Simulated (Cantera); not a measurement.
A closed system holds: 1 mol CO, 0.75 mol NH3, at 2150 K and 1330 Pa.

These are equilibrium values from Cantera (NASA tables, ideal gas, pure condensed phases), not measurements of a reactor. Candidate condensed phases: C, C6H6, C7H8, C8H18, H2O; 136 gas species. The numbers say what is thermodynamically allowed, not how fast it happens.

Base state: H2 0.433, CO 0.395, N2 0.148, H 0.0240, HCN 3.31e-5, H2O 3.00e-5 (mole fractions); condensed: gas only.

### Question
What changes in the equilibrium state with this change: CO replaced by toluene?

### Answer
| species | before | after |
|---|---|---|
| H2 | 0.433 | 0.893 |
| N2 | 0.148 | 0.0637 |
| H | 0.0240 | 0.0345 |
| CO | 0.395 | 0 |
| C2H2 (acetylene) | 2.19e-8 | 0.00173 |
| H2O | 3.00e-5 | 0 |
| HCN | 3.31e-5 | 0.00609 |
| HNC | 2.42e-6 | 0.000446 |
| C(graphite), mol | 0 | 6.94 |
